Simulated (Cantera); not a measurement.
Reactions in the system F-N-Sr

Source: NASA polynomial tables (part measured, part estimated), evaluated in Cantera. Values are per mole of reaction as written; species without (g) are pure solids or liquids, kept so even where they would boil at 1 bar.

2 N(g) + 3 SrF2 = 3 Sr + 2 NF3(g)

```csv
T (K),ΔH° (kJ),ΔS° (J/K),ΔG° (kJ),log10 K,condensed phases
975,2415.3,78.9,2338.3,-125.27,"SrF2(s), Sr(s)"
1175,2431.1,94.4,2320.2,-103.14,"SrF2(s), Sr(l)"
1375,2409.9,77.9,2302.8,-87.48,"SrF2(s), Sr(l)"
1575,2374.7,54.0,2289.6,-75.93,"SrF2(s), Sr(l)"
1775,2257.7,-13.7,2282.0,-67.15,"SrF2(l), Sr(l)"
1975,2246.4,-19.8,2285.4,-60.44,"SrF2(l), Sr(l)"
2175,2235.4,-25.1,2289.9,-54.99,"SrF2(l), Sr(l)"
```
